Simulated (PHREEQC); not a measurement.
PHREEQC input (ion-association model, wateq4f.dat):

```
SOLUTION 1
  temp 25
  units mol/kgw
  pH 7 charge
  I 0.168
  Zn 0.084
END
```

Output:

```
Initial solution 1.

-----------------------------Solution composition------------------------------

	Elements           Molality       Moles

	I                 1.680e-01   1.680e-01
	Zn                8.400e-02   8.400e-02

----------------------------Description of solution----------------------------

                                       pH  =   5.261      Charge balance
                                       pe  =   4.000
                        Activity of water  =   0.996
                 Ionic strength (mol/kgw)  =   2.520e-01
                       Mass of water (kg)  =   1.000e+00
                 Total alkalinity (eq/kg)  =  -1.058e-16
                       Temperature (°C)  =  25.00
                  Electrical balance (eq)  =   1.614e-15
 Percent error, 100*(Cat-|An|)/(Cat+|An|)  =   0.00
                               Iterations  =   7
                                  Total H  = 1.110124e+02
                                  Total O  = 5.550622e+01

----------------------------Distribution of species----------------------------

                                               Log       Log       Log    mole V
   Species          Molality    Activity  Molality  Activity     Gamma  cm³/mol

   H+              6.950e-06   5.482e-06    -5.158    -5.261    -0.103      0.00
   OH-             2.643e-09   1.818e-09    -8.578    -8.740    -0.162     (0)
   H2O             5.551e+01   9.957e-01     1.744    -0.002     0.000     18.07
H(0)          4.015e-22
   H2              2.007e-22   2.127e-22   -21.697   -21.672     0.025     (0)
I             1.680e-01
   I-              1.680e-01   1.240e-01    -0.775    -0.907    -0.132     (0)
   ZnI2            7.602e-06   8.056e-06    -5.119    -5.094     0.025     (0)
   ZnI+            5.305e-06   3.915e-06    -5.275    -5.407    -0.132     (0)
O(0)          0.000e+00
   O2              0.000e+00   0.000e+00   -49.065   -49.039     0.025     (0)
Zn            8.400e-02
   Zn+2            8.398e-02   2.567e-02    -1.076    -1.591    -0.515     (0)
   ZnI2            7.602e-06   8.056e-06    -5.119    -5.094     0.025     (0)
   ZnOH+           6.927e-06   5.113e-06    -5.159    -5.291    -0.132     (0)
   ZnI+            5.305e-06   3.915e-06    -5.275    -5.407    -0.132     (0)
   Zn(OH)2         1.006e-08   1.066e-08    -7.997    -7.972     0.025     (0)
   Zn(OH)3-        8.299e-15   6.125e-15   -14.081   -14.213    -0.132     (0)
   Zn(OH)4-2       5.942e-22   1.763e-22   -21.226   -21.754    -0.528     (0)

------------------------------Saturation indices-------------------------------

  Phase               SI** log IAP   log K(298 K,   1 atm)

  H2(g)           -18.52    -21.67   -3.15  H2
  H2O(g)           -1.51     -0.00    1.51  H2O
  O2(g)           -46.15    -49.04   -2.89  O2
  Zincite(c)       -2.21      8.93   11.14  ZnO
  Zn(OH)2-a        -3.52      8.93   12.45  Zn(OH)2
  Zn(OH)2-b        -2.82      8.93   11.75  Zn(OH)2
  Zn(OH)2-c        -3.27      8.93   12.20  Zn(OH)2
  Zn(OH)2-e        -2.57      8.93   11.50  Zn(OH)2
  Zn(OH)2-g        -2.78      8.93   11.71  Zn(OH)2
  ZnMetal         -35.35     -9.59   25.76  Zn
  ZnO(a)           -2.38      8.93   11.31  ZnO

**For a gas, SI = log10(fugacity). Fugacity = pressure * phi / 1 atm.
  For ideal gases, phi = 1.
```

No solid was allowed to form. Rows of some solids may be left out of the saturation table. The pe isn't typed and stays at its default of 4, so the indices of metals, sulfur and redox gases mean little.
